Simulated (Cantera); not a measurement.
Input (Python, Cantera) and output of one run.

```python
import numpy as np
import cantera as ct

gas_names = """
    Fe FeO O O2 O3 S SO SO2 SO3 S2 S2O S8
""".split()
cond_names = """
    Fe(a) Fe(c) Fe(d) Fe(L) FeO(s) FeO(L) FeS(a) FeS(b) FeS(c) FeS(L) FeSO4(s) FeS2(s) Fe2O3(s)
    Fe2S3O12(s) Fe3O4(s) S(cr1) S(cr2) S(L)
""".split()


def load(file, names, dense=False):
    # The tables refer to 1 bar. Condensed volumes are neglected.
    table = {s.name: s for s in ct.Species.list_from_file(file)}
    out = []
    for n in names:
        d = dict(table[n].input_data)
        d["thermo"] = dict(d["thermo"], **{"reference-pressure": 1e5})
        if dense:
            d["equation-of-state"] = {"model": "constant-volume", "density": "1e6 g/cm^3"}
        out.append(ct.Species.from_dict(d))
    return out


gas = ct.Solution(thermo="ideal-gas", species=load("nasa_gas.yaml", gas_names))
cond = {s.name: ct.Solution(thermo="fixed-stoichiometry", species=[s], name=s.name)
        for s in load("nasa_condensed.yaml", cond_names, dense=True)}
atoms = {
    'Fe2O3': {'Fe': 2, 'O': 3},
    'SO2': {'S': 1, 'O': 2},
    'O2': {'O': 2},
}
top_T = {'FeSO4(s)': 950, 'FeS2(s)': 1010, 'Fe2O3(s)': 1830, 'Fe2S3O12(s)': 1100, 'Fe3O4(s)': 1870}  # K; cautious upper limits of use, not melting points


def equilibrate(T, P, feed):
    n = {}
    for name, mol in feed.items():
        for a, k in atoms[name].items():
            n[a] = n.get(a, 0.0) + k * mol
    gas.TPX = T, P, n
    mass = sum(n.values()) * gas.mean_molecular_weight
    gas.equilibrate("TP")
    valid = [c for c in cond.values() if c.min_temp <= T <= top_T.get(c.name, c.max_temp)]
    mix = ct.Mixture([(gas, mass / gas.mean_molecular_weight)] + [(c, 0.0) for c in valid])
    mix.T, mix.P = T, P
    mix.equilibrate("TP", solver="vcs", rtol=1e-11, max_steps=5000)
    return mix


results = []
feed = {'Fe2O3': 1, 'SO2': 0.1, 'O2': 5.9}  # mol
for P in [1000, 2600, 6700, 17000, 45000, 120000, 300000, 770000, 2000000]:
    for T in [1373, 1398, 1423, 1448, 1473, 1498, 1523, 1548, 1573, 1598]:
        mix = equilibrate(T, P, feed)
        results.append((T, P, feed, dict(zip(mix.species_names, mix.species_moles))))

for T, P, feed, n in results:
    print(f"{T:7g} {P:10.4g}  " + (" + ".join(c for c in cond_names if n.get(c, 0) > 1e-12) or "gas only"))
```

Output:

```
   1373       1000  Fe2O3(s)
   1398       1000  Fe2O3(s)
   1423       1000  Fe2O3(s)
   1448       1000  Fe2O3(s)
   1473       1000  Fe2O3(s)
   1498       1000  Fe2O3(s)
   1523       1000  Fe2O3(s)
   1548       1000  Fe3O4(s)
   1573       1000  Fe3O4(s)
   1598       1000  Fe3O4(s)
   1373       2600  Fe2O3(s)
   1398       2600  Fe2O3(s)
   1423       2600  Fe2O3(s)
   1448       2600  Fe2O3(s)
   1473       2600  Fe2O3(s)
   1498       2600  Fe2O3(s)
   1523       2600  Fe2O3(s)
   1548       2600  Fe2O3(s)
   1573       2600  Fe3O4(s)
   1598       2600  Fe3O4(s)
   1373       6700  Fe2O3(s)
   1398       6700  Fe2O3(s)
   1423       6700  Fe2O3(s)
   1448       6700  Fe2O3(s)
   1473       6700  Fe2O3(s)
   1498       6700  Fe2O3(s)
   1523       6700  Fe2O3(s)
   1548       6700  Fe2O3(s)
   1573       6700  Fe2O3(s)
   1598       6700  Fe2O3(s)
   1373    1.7e+04  Fe2O3(s)
   1398    1.7e+04  Fe2O3(s)
   1423    1.7e+04  Fe2O3(s)
   1448    1.7e+04  Fe2O3(s)
   1473    1.7e+04  Fe2O3(s)
   1498    1.7e+04  Fe2O3(s)
   1523    1.7e+04  Fe2O3(s)
   1548    1.7e+04  Fe2O3(s)
   1573    1.7e+04  Fe2O3(s)
   1598    1.7e+04  Fe2O3(s)
   1373    4.5e+04  Fe2O3(s)
   1398    4.5e+04  Fe2O3(s)
   1423    4.5e+04  Fe2O3(s)
   1448    4.5e+04  Fe2O3(s)
   1473    4.5e+04  Fe2O3(s)
   1498    4.5e+04  Fe2O3(s)
   1523    4.5e+04  Fe2O3(s)
   1548    4.5e+04  Fe2O3(s)
   1573    4.5e+04  Fe2O3(s)
   1598    4.5e+04  Fe2O3(s)
   1373    1.2e+05  Fe2O3(s)
   1398    1.2e+05  Fe2O3(s)
   1423    1.2e+05  Fe2O3(s)
   1448    1.2e+05  Fe2O3(s)
   1473    1.2e+05  Fe2O3(s)
   1498    1.2e+05  Fe2O3(s)
   1523    1.2e+05  Fe2O3(s)
   1548    1.2e+05  Fe2O3(s)
   1573    1.2e+05  Fe2O3(s)
   1598    1.2e+05  Fe2O3(s)
   1373      3e+05  Fe2O3(s)
   1398      3e+05  Fe2O3(s)
   1423      3e+05  Fe2O3(s)
   1448      3e+05  Fe2O3(s)
   1473      3e+05  Fe2O3(s)
   1498      3e+05  Fe2O3(s)
   1523      3e+05  Fe2O3(s)
   1548      3e+05  Fe2O3(s)
   1573      3e+05  Fe2O3(s)
   1598      3e+05  Fe2O3(s)
   1373    7.7e+05  Fe2O3(s)
   1398    7.7e+05  Fe2O3(s)
   1423    7.7e+05  Fe2O3(s)
   1448    7.7e+05  Fe2O3(s)
   1473    7.7e+05  Fe2O3(s)
   1498    7.7e+05  Fe2O3(s)
   1523    7.7e+05  Fe2O3(s)
   1548    7.7e+05  Fe2O3(s)
   1573    7.7e+05  Fe2O3(s)
   1598    7.7e+05  Fe2O3(s)
   1373      2e+06  Fe2O3(s)
   1398      2e+06  Fe2O3(s)
   1423      2e+06  Fe2O3(s)
   1448      2e+06  Fe2O3(s)
   1473      2e+06  Fe2O3(s)
   1498      2e+06  Fe2O3(s)
   1523      2e+06  Fe2O3(s)
   1548      2e+06  Fe2O3(s)
   1573      2e+06  Fe2O3(s)
   1598      2e+06  Fe2O3(s)
```

These are equilibrium values from Cantera (NASA tables, ideal gas, pure condensed phases), not measurements of a reactor.
